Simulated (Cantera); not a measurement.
Mixture: 7.72 % C2H4, 13.6 % O2, 78.7 % N2, at 1950 Torr, adiabatic and at constant pressure. Ignition delay is the time to a rise of 400 K.

Model: GRI-Mech 3.0 (53 species, 325 reactions), integrated in Cantera. GRI-Mech 3.0 was tuned for natural gas; its chemistry of ethylene as a main component is partial and can be far from experiment.

### Question
Predict: delay at 1273 K; delay at 1323 K; delay at 1373 K; delay at 1423 K; delay at 1473 K; delay at 1523 K; apparent activation energy between 1423 and 1523 K.

### Answer
```json
{
 "delay at 1273 K": "0.138 ms",
 "delay at 1323 K": "60.5 µs",
 "delay at 1373 K": "35.4 µs",
 "delay at 1423 K": "24.2 µs",
 "delay at 1473 K": "18.0 µs",
 "delay at 1523 K": "14.1 µs",
 "apparent activation energy between 1423 and 1523 K": "97 kJ/mol"
}
```
